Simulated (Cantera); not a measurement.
Charge: 1 mol Si, 1.9 mol HBr, at 27.0 Pa.

Points: T (K) = 523, 598, 673, 748, 823, 898, 973, 1048, 1123, 1198, 1273, 1348, 1423, 1498.

Cantera's Mixture.equilibrate('TP', solver="vcs", rtol=1e-11, max_steps=5000) on the NASA tables stopped like this:

```
01  SiBr4 3.176e-01  HBr 3.558e-02  SiHBr3 3.826e-03  SiBr2 1.219e-03
   condensed (mol): Si(cr) 0.5353
T = 898 K  P = 27 Pa  gas = 1.457 mol
   x: H2 6.122e-01  SiBr4 2.990e-01  HBr 7.553e-02  SiBr2 7.499e-03  SiHBr3 3.816e-03  SiBr3 1.949e-03
   condensed (mol): Si(cr) 0.5449
T = 973 K  P = 27 Pa  gas = 1.502 mol
   x: H2 5.629e-01  SiBr4 2.592e-01  HBr 1.361e-01  SiBr2 3.307e-02  SiBr3 5.305e-03  SiHBr3 3.470e-03
   condensed (mol): Si(cr) 0.5479
T = 1048 K  P = 27 Pa  gas = 1.594 mol
   x: H2 4.915e-01  HBr 2.061e-01  SiBr4 1.840e-01  SiBr2 1.050e-01  SiBr3 1.057e-02  SiHBr3 2.626e-03
   condensed (mol): Si(cr) 0.5183
ERROR: FAILURE its = 5001!

*******************************************************************************
CanteraError thrown by MultiPhase::equilibrate:
VCS solver failed. Return code: -1
*******************************************************************************
```

Question: What got this run through?

Answer: One answer among several that fit: The failure is numerical, not chemical. The same input converged with solver="gibbs", rtol=1e-10, max_steps=50000, and the result passed a check of the equilibrium conditions:
```
T = 523 K  P = 27 Pa  gas = 1.424 mol
   x: H2 6.658e-01  SiBr4 3.317e-01  SiHBr3 2.421e-03
   condensed (mol): Si(cr) 0.5242
T = 598 K  P = 27 Pa  gas = 1.424 mol
   x: H2 6.650e-01  SiBr4 3.311e-01  SiHBr3 2.913e-03  HBr 1.001e-03
   condensed (mol): Si(cr) 0.5243
T = 673 K  P = 27 Pa  gas = 1.425 mol
   x: H2 6.626e-01  SiBr4 3.296e-01  HBr 4.358e-03  SiHBr3 3.322e-03
   condensed (mol): Si(cr) 0.5253
T = 748 K  P = 27 Pa  gas = 1.429 mol
   x: H2 6.561e-01  SiBr4 3.261e-01  HBr 1.396e-02  SiHBr3 3.638e-03
   condensed (mol): Si(cr) 0.5285
T = 823 K  P = 27 Pa  gas = 1.437 mol
   x: H2 6.412e-01  SiBr4 3.176e-01  HBr 3.558e-02  SiHBr3 3.826e-03  SiBr2 1.219e-03
   condensed (mol): Si(cr) 0.5353
T = 898 K  P = 27 Pa  gas = 1.457 mol
   x: H2 6.122e-01  SiBr4 2.990e-01  HBr 7.553e-02  SiBr2 7.499e-03  SiHBr3 3.816e-03  SiBr3 1.949e-03
   condensed (mol): Si(cr) 0.5449
T = 973 K  P = 27 Pa  gas = 1.502 mol
   x: H2 5.629e-01  SiBr4 2.592e-01  HBr 1.361e-01  SiBr2 3.307e-02  SiBr3 5.305e-03  SiHBr3 3.470e-03
   condensed (mol): Si(cr) 0.5479
T = 1048 K  P = 27 Pa  gas = 1.594 mol
   x: H2 4.915e-01  HBr 2.061e-01  SiBr4 1.840e-01  SiBr2 1.050e-01  SiBr3 1.057e-02  SiHBr3 2.626e-03
   condensed (mol): Si(cr) 0.5183
T = 1123 K  P = 27 Pa  gas = 1.738 mol
   x: H2 4.177e-01  HBr 2.565e-01  SiBr2 2.247e-01  SiBr4 8.549e-02  SiBr3 1.347e-02  SiHBr3 1.417e-03
   condensed (mol): Si(cr) 0.435
T = 1198 K  P = 27 Pa  gas = 1.849 mol
   x: H2 3.785e-01  SiBr2 3.156e-01  HBr 2.699e-01  SiBr4 2.298e-02  SiBr3 1.026e-02  Br 2.127e-03
   condensed (mol): Si(cr) 0.354
T = 1273 K  P = 27 Pa  gas = 1.89 mol
   x: H2 3.704e-01  SiBr2 3.489e-01  HBr 2.644e-01  SiBr3 6.009e-03  Br 5.205e-03  SiBr4 4.883e-03
   condensed (mol): Si(cr) 0.3198
T = 1348 K  P = 27 Pa  gas = 1.905 mol
   x: H2 3.712e-01  SiBr2 3.583e-01  HBr 2.545e-01  Br 1.120e-02  SiBr3 3.414e-03  SiBr4 1.096e-03
   condensed (mol): Si(cr) 0.3085
T = 1423 K  P = 27 Pa  gas = 1.919 mol
   x: H2 3.730e-01  SiBr2 3.584e-01  HBr 2.438e-01  Br 2.204e-02  SiBr3 1.994e-03
   condensed (mol): Si(cr) 0.3073
T = 1498 K  P = 27 Pa  gas = 1.939 mol
   x: H2 3.735e-01  SiBr2 3.514e-01  HBr 2.321e-01  Br 4.022e-02  SiBr3 1.197e-03
   condensed (mol): Si(cr) 0.3146
```

The gas is ideal and each condensed phase is pure. The tables' values for SiBr3, SiBr are old estimates; treat these amounts as uncertain.
